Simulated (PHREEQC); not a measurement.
PHREEQC input (ion-association model, phreeqc.dat):

```
SOLUTION_MASTER_SPECIES
  Tma  Tma+  0  Tma  74.145  # tetramethylammonium, taken as a free cation
SOLUTION_SPECIES
  Tma+ = Tma+
    -log_k 0
    -gamma 4.0 0
SOLUTION 1
  temp 90
  units mol/kgw
  pH 7 charge
  F 0.00140714
  Tma 3.9e-06
  Si 5.4e-07
  N(-3) 1.08e-06
END
```

Output (species under 1e-10 mol/kgw left out):

```
Initial solution 1.

-----------------------------Solution composition------------------------------

	Elements           Molality       Moles

	F                 1.407e-03   1.407e-03
	N(-3)             1.080e-06   1.080e-06
	Si                5.400e-07   5.400e-07
	Tma               3.900e-06   3.900e-06

----------------------------Description of solution----------------------------

                                       pH  =   3.378      Charge balance
                                       pe  =   4.000
    Specific Conductance (µS/cm,  90°C)  = 484
                        Density (g/cm³)  =   0.96532
                               Volume (L)  =   1.03595
                        Activity of water  =   1.000
                 Ionic strength (mol/kgw)  =   4.349e-04
                       Mass of water (kg)  =   1.000e+00
                 Total alkalinity (eq/kg)  =  -1.402e-03
                       Temperature (°C)  =  90.00
                  Electrical balance (eq)  =  -2.105e-17
 Percent error, 100*(Cat-|An|)/(Cat+|An|)  =  -0.00
                               Iterations  =   8
                                  Total H  = 1.110138e+02
                                  Total O  = 5.550622e+01

----------------------------Distribution of species----------------------------

                                               Log       Log       Log    mole V
   Species          Molality    Activity  Molality  Activity     Gamma  cm³/mol

   H+              4.299e-04   4.187e-04    -3.367    -3.378    -0.011      0.00
   OH-             9.664e-10   9.403e-10    -9.015    -9.027    -0.012     -5.23
   H2O             5.551e+01   1.000e+00     1.744    -0.000     0.000     18.66
F             1.407e-03
   HF              9.705e-04   9.706e-04    -3.013    -3.013     0.000     14.03
   F-              4.332e-04   4.214e-04    -3.363    -3.375    -0.012     -3.32
   HF2-            1.739e-06   1.692e-06    -5.760    -5.772    -0.012     21.92
N(-3)         1.080e-06
   NH4+            1.080e-06   1.051e-06    -5.967    -5.979    -0.012     17.57
Si            5.400e-07
   H4SiO4          5.400e-07   5.401e-07    -6.268    -6.268     0.000     49.08
Tma           3.900e-06
   Tma+            3.900e-06   3.795e-06    -5.409    -5.421    -0.012     (0)

------------------------------Saturation indices-------------------------------

  Phase               SI** log IAP   log K(363 K,   1 atm)

  Chalcedony       -3.34     -6.27   -2.93  SiO2
  H2(g)           -15.02    -18.14   -3.12  H2
  H2O(g)           -0.16     -0.00    0.16  H2O
  NH3(g)          -10.95    -10.22    0.73  NH3
  O2(g)           -35.77    -38.88   -3.11  O2
  Quartz           -3.07     -6.27   -3.19  SiO2
  SiO2(a)          -3.99     -6.27   -2.27  SiO2

**For a gas, SI = log10(fugacity). Fugacity = pressure * phi / 1 atm.
  For ideal gases, phi = 1.
```

No solid was allowed to form. (CH3)4N+ isn't in the database: it is added as a free cation with an ion size of 4 Å. Away from 25 °C the constants follow the database's enthalpies or fits; those with neither stay at their 25 °C values. SiF6-2 is the database's only silicon fluoride. Rows of some solids may be left out of the saturation table. The pe isn't typed and stays at its default of 4, so the indices of metals, sulfur and redox gases mean little. Solids whose constants lack an enthalpy keep their 25 °C log K in the table.
